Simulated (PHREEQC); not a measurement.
**Acid mine or pickling water: an equilibrium model**

Model water analysis in mg/kgw, 48 °C, pH 3.22, pe 12.2:

```json
[
 {"constituent": "Na", "mg/kgw": "325"},
 {"constituent": "K", "mg/kgw": "9.01"},
 {"constituent": "Ca", "mg/kgw": "444"},
 {"constituent": "Mg", "mg/kgw": "7.6"},
 {"constituent": "Cl", "mg/kgw": "294"},
 {"constituent": "S(6) as SO4", "mg/kgw": "1520"},
 {"constituent": "Zn", "mg/kgw": "2.07"},
 {"constituent": "Fe(3)", "mg/kgw": "27.9"},
 {"constituent": "Li", "mg/kgw": "7.87"},
 {"constituent": "O(0) (dissolved oxygen)", "mg/kgw": "0.16"}
]
```

Valence states are taken as typed.

Model: ion-association model, phreeqc.dat, run in PHREEQC.

Task: Give the saturation index SI = log(IAP/K) of Hematite (Fe2O3), Goethite (FeOOH), before anything precipitates. Which could form?

Result: Hematite +13.50; Goethite +5.70. Supersaturated: Hematite, Goethite. (pH 3.22.)

Away from 25 °C the constants follow the database's enthalpies or fits; those with neither stay at their 25 °C values.
